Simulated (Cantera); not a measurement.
Standard-state values (1 bar) from the NASA 1993 polynomials, evaluated with Cantera. Values are per mole of reaction as written; species without (g) are pure solids or liquids, kept so even where they would boil at 1 bar.

a) V + O2(g) = 0.5 V2O4
b) 2 Hg + O2(g) = 2 HgO
c) 1.333 Fe + O2(g) = 0.6667 Fe2O3
d) Zr + O2(g) = ZrO2

Task: Order these by ΔG° at 698 K, most negative first.

Result: d (-964 kJ), a (-593 kJ), c (-425 kJ), b (-33 kJ)
